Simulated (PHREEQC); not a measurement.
## Arsenic or selenium liquor

Solution (60 °C): 0.00025 mol NaAsO2, 0.00065 mol NH3 and 9.7e-05 mol NaCl per kg of water. Closed to the air; pH follows from the charge balance.

Equilibrium calculation in PHREEQC: ion-association model, wateq4f.dat.

No solid was allowed to form.

Question: Predict the pH, ionic strength.

Answer: pH 9.16; ionic strength 0.000426 mol/kgw.

Question: In which forms is As present?

Answer: H2AsO3- 77 %, H3AsO3 23 % of the As.

At this temperature some constants are extrapolated from 25 °C, and those without enthalpy data are left unchanged.
